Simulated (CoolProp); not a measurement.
CHF3 (R23) at 293.15 K and 14.6 MPa flows at 0.38 m/s in a round tube of 1 mm bore and 0.25 µm roughness, fully developed (64/Re and Nu = 3.66 if laminar; Colebrook and Gnielinski if turbulent). Each further row changes one setting.

Computed with CoolProp (reference Helmholtz-energy equation of state, Penoncello 2003).

| case | Reynolds number | Darcy friction factor | pressure drop (Pa/m) | heat-transfer coefficient (W/(m² K)) | mass flow (kg/h) |
|---|---|---|---|---|---|
| as stated | 4000 | 0.0401 | 3090 | … | … |
| velocity 0.76 m/s | 8010 | … | 10200 | … | 2.29 |
| diameter 2 mm | 8010 | 0.0330 | 1270 | … | 4.57 |

Question: Fill in the missing entries.

Answer: 
- as stated, heat-transfer coefficient (W/(m² K)): 1580
- as stated, mass flow (kg/h): 1.14
- velocity 0.76 m/s, Darcy friction factor: 0.0331
- velocity 0.76 m/s, heat-transfer coefficient (W/(m² K)): 3130
- diameter 2 mm, heat-transfer coefficient (W/(m² K)): 1560

Viscosity comes from a separate model (Shan 2000). Thermal conductivity comes from a separate model (Shan 2000).
